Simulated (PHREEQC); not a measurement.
PHREEQC input (ion-association model, phreeqc.dat):

```
SOLUTION 1
  temp 20
  units mol/kgw
  pH 7 charge
  Cl 0.115859
  Fe(3) 0.0019
  Ca 4e-05
  Na 7.9e-05
END
```

Output:

```
Initial solution 1.

-----------------------------Solution composition------------------------------

	Elements           Molality       Moles

	Ca                4.000e-05   4.000e-05
	Cl                1.159e-01   1.159e-01
	Fe(3)             1.900e-03   1.900e-03
	Na                7.900e-05   7.900e-05

----------------------------Description of solution----------------------------

                                       pH  =   1.045      Charge balance
                                       pe  =   4.000
    Specific Conductance (µS/cm,  20°C)  = 34607
                        Density (g/cm³)  =   1.00044
                               Volume (L)  =   1.00388
                        Activity of water  =   0.996
                 Ionic strength (mol/kgw)  =   1.180e-01
                       Mass of water (kg)  =   1.000e+00
                 Total alkalinity (eq/kg)  =  -1.138e-01
                       Temperature (°C)  =  20.00
                  Electrical balance (eq)  =   4.709e-16
 Percent error, 100*(Cat-|An|)/(Cat+|An|)  =   0.00
                               Iterations  =  15
                                  Total H  = 1.111225e+02
                                  Total O  = 5.550624e+01

----------------------------Distribution of species----------------------------

                                               Log       Log       Log    mole V
   Species          Molality    Activity  Molality  Activity     Gamma  cm³/mol

   H+              1.100e-01   9.019e-02    -0.959    -1.045    -0.086      0.00
   OH-             1.007e-13   7.561e-14   -12.997   -13.121    -0.125     -3.92
   H2O             5.551e+01   9.961e-01     1.744    -0.002     0.000     18.05
Ca            4.000e-05
   Ca+2            4.000e-05   1.503e-05    -4.398    -4.823    -0.425    -17.48
   CaOH+           3.560e-17   2.754e-17   -16.449   -16.560    -0.111     (0)
Cl            1.159e-01
   Cl-             1.146e-01   8.668e-02    -0.941    -1.062    -0.121     18.19
   FeCl+2          8.634e-04   3.101e-04    -3.064    -3.509    -0.445     (0)
   FeCl2+          1.822e-04   1.411e-04    -3.739    -3.851    -0.111     (0)
   FeCl3           1.190e-06   1.223e-06    -5.924    -5.913     0.012     (0)
Fe(3)         1.900e-03
   FeCl+2          8.634e-04   3.101e-04    -3.064    -3.509    -0.445     (0)
   Fe+3            8.324e-04   1.392e-04    -3.080    -3.856    -0.777     (0)
   FeCl2+          1.822e-04   1.411e-04    -3.739    -3.851    -0.111     (0)
   FeOH+2          2.048e-05   7.357e-06    -4.689    -5.133    -0.445     (0)
   FeCl3           1.190e-06   1.223e-06    -5.924    -5.913     0.012     (0)
   Fe2(OH)2+4      1.090e-07   1.798e-09    -6.963    -8.745    -1.783     (0)
   Fe(OH)2+        2.846e-08   2.219e-08    -7.546    -7.654    -0.108     (0)
   Fe3(OH)4+5      8.130e-12   1.332e-14   -11.090   -13.875    -2.786     (0)
   Fe(OH)3         2.461e-14   2.529e-14   -13.609   -13.597     0.012     (0)
   Fe(OH)4-        2.664e-22   2.077e-22   -21.575   -21.683    -0.108     (0)
H(0)          1.179e-13
   H2              5.895e-14   6.058e-14   -13.229   -13.218     0.012     28.61
Na            7.900e-05
   Na+             7.900e-05   6.141e-05    -4.102    -4.212    -0.109     -1.33
   NaOH            4.519e-28   4.643e-28   -27.345   -27.333     0.012     (0)
O(0)          0.000e+00
   O2              0.000e+00   0.000e+00   -67.601   -67.589     0.012     29.98

------------------------------Saturation indices-------------------------------

  Phase               SI** log IAP   log K(293 K,   1 atm)

  Fe(OH)3(a)       -5.62     -0.73    4.89  Fe(OH)3
  Goethite          0.09     -0.73   -0.82  FeOOH
  H2(g)           -10.13    -13.22   -3.09  H2
  H2O(g)           -1.64     -0.00    1.63  H2O
  Halite           -6.84     -5.27    1.57  NaCl
  Hematite          2.17     -1.45   -3.62  Fe2O3
  O2(g)           -64.73    -67.59   -2.85  O2

**For a gas, SI = log10(fugacity). Fugacity = pressure * phi / 1 atm.
  For ideal gases, phi = 1.
```

This is a speciation only: nothing precipitates in the calculation. Examples of supersaturated solids here: Hematite (slow to form), Goethite (slow to form). Others may be too. Rows of some solids may be left out of the saturation table. The pe isn't typed and stays at its default of 4, so the indices of metals, sulfur and redox gases mean little.
